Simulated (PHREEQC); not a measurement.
PHREEQC input (ion-association model, wateq4f.dat):

```
SOLUTION_MASTER_SPECIES
  An  An-  0  An  62.0  # stands for a non-complexing anion
SOLUTION_SPECIES
  An- = An-
    -log_k 0
    -gamma 3.0 0
PHASES
  Fix_H+
    H+ = H+
    -log_k 0
SOLUTION 1
  temp 25
  units mmol/kgw
  pH 7 charge
  S(6) 0.054
  Zn 0.054
  Cl 1.8
  Mg 0.9
  Na 10
  An 10
END
SELECTED_OUTPUT 1
  -reset false
  -pH true
  -pe true
  -ionic_strength true
  -water true
  -totals Cl Mg Na S Zn S(-2) S(6)
  -molalities Hfo_wOH Hfo_wOH2+ Hfo_wO- Hfo_sOH Hfo_sOH2+ Hfo_sO- Hfo_sOZn+ Hfo_wOZn+ Hfo_wSO4- Hfo_wOHSO4-2
    Hfo_wOMg+
  -saturation_indices Brucite Zn(OH)2-e Zn4(OH)6SO4 Zn5(OH)8Cl2 Halite Mirabilite Epsomite Goslarite
USER_PUNCH 1
  -headings sigma psi
  10 PUNCH EDL("sigma", "Hfo"), EDL("psi", "Hfo")
PRINT
  -reset false
USE solution 1
SURFACE 1
  Hfo_wOH 0.00058427 600 0.26
  Hfo_sOH 1.46067e-05
EQUILIBRIUM_PHASES 1
  Fix_H+ -3 HAn 10
    -force_equality true
  O2(g) -0.68 10
END
# ... the last block is repeated for the other 16 points of pH, with NaOH or the acid as the point needs
```

Selected output (columns that matter, 10 of 17 rows; pH added in front):

```
pH	mu	Mg	Na	S	Zn	si_Brucite	si_Zn(OH)2-e	si_Zn4(OH)6SO4	si_Zn5(OH)8Cl2	si_Halite	si_Mirabilite	si_Epsomite	si_Goslarite	sigma
3	0.014192	0.0009	0.01	2.4497e-08	5.4e-05	-14.083	-9.9662	-36.154	-42.426	-6.4315	-10.88	-8.9939	-10.397	0.27431
4	0.013125	0.0009	0.01	7.1794e-08	5.3981e-05	-12.077	-7.9601	-29.634	-34.393	-6.428	-10.382	-8.4922	-9.8952	0.18943
5	0.012949	0.0009	0.01	8.0711e-07	5.2878e-05	-10.076	-5.9681	-22.612	-26.432	-6.4274	-9.3267	-7.4369	-8.8489	0.097902
5.5	0.012904	0.00089998	0.01	3.4262e-06	4.8304e-05	-9.0759	-5.0073	-19.14	-22.628	-6.4273	-8.6981	-6.8083	-8.2597	0.065963
6.5	0.012829	0.0008992	0.01	2.875e-05	2.9503e-05	-7.0768	-3.223	-13.078	-15.706	-6.427	-7.7728	-5.8841	-7.5502	0.030735
7.5	0.012799	0.00087207	0.01013	5.1165e-05	2.9147e-06	-5.0908	-2.2423	-10.903	-12.803	-6.4213	-7.5091	-5.6456	-8.3171	0.013872
8.5	0.01267	0.00072965	0.010437	5.3612e-05	8.4314e-07	-3.1679	-1.0816	-8.2338	-8.9982	-6.4079	-7.4567	-5.6967	-9.1303	0.0088912
9	0.012627	0.00067872	0.010549	5.3858e-05	2.7494e-06	-2.1999	-0.2492	-5.9004	-5.8364	-6.4032	-7.4432	-5.7246	-9.2939	0.0083621
10	0.012659	0.00062003	0.010785	5.3985e-05	3.2706e-05	-0.2494	0.8959	-3.3165	-2.1108	-6.3937	-7.4208	-5.7708	-10.145	0.0074452
11	0.013564	0.00060011	0.011963	5.3998e-05	4.9767e-05	1.6425	0.9629	-5.05	-3.7789	-6.3516	-7.3354	-5.8805	-12.08	0.0064141
```

Along this series the solution becomes supersaturated in solids that the run did not let form, among them Brucite, Zn(OH)2-e. Complexes and solids missing from the database can't appear. The oxide is taken as insoluble; below pH 4 it would dissolve.
